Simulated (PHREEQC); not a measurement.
# Nickel, zinc or cadmium bath (model solution)

Make-up at 25 °C: 0.035 mol/kgw CdCl2, 0.00047 mol/kgw Na2SO4 and 0.1 mol/kgw MnSO4. Closed to the air; pH follows from the charge balance.

All values are PHREEQC results (ion-association model, wateq4f.dat), not measurements.

Give the saturation index SI = log(IAP/K) of Pyrochroite (Mn(OH)2), Cd(OH)2 (Cd(OH)2), before anything precipitates. Which could form?

Pyrochroite -5.13; Cd(OH)2 -4.41. All of them are undersaturated. (pH 5.91.)
